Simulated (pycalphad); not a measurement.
Phase fractions of V-3.051Si (wt.%)

CALPHAD calculation (pycalphad, COST 507 light-alloy database (1999)), 1 atm. The database dates from 1999; later assessments differ in places, in temperatures and in the compounds included. Phase fractions are per mole of atoms. Kinetics are ignored, which matters at the lower temperatures.

```csv
T (°C),LIQUID,BCC_A2,SIV3
1527,-,1.000,-
1427,-,0.946,0.054
1327,-,0.894,0.106
1227,-,0.854,0.146
1127,-,0.825,0.175
1027,-,0.803,0.197
927,-,0.788,0.212
827,-,0.779,0.221
727,-,0.774,0.226
627,-,0.773,0.227
527,-,0.774,0.226
427,-,0.778,0.222
327,-,0.781,0.219
227,-,0.783,0.217
```

Database names, with the compositions (at.%) that they take in these runs: SIV3: V 75-80 Si 20-25. BCC_A2 is bcc.
